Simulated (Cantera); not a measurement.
A closed system holds: 1 mol Ti, 0.26 mol N2, 2.1 mol H2, equilibrated at 0.350 bar.

Method: chemical equilibrium by Gibbs-energy minimisation in Cantera with the NASA 1993 tables (ideal gas, pure condensed phases). Candidate condensed phases: Ti, TiN; 10 gas species. Mutual solubility and eutectic melting of coexisting phases are not modelled. TiN: taken at fixed stoichiometry. Condensed phases not in the tables: Ti2N, N, O or C dissolved in the metal. Kinetics and transport are ignored.

### Question
At 1948 K, list the 3 most abundant gas species with their mole fractions, and the condensed phases.

### Answer
H2 0.998, H 0.00191, Ti 1.40e-5. Condensed: Ti(l) + TiN(s).
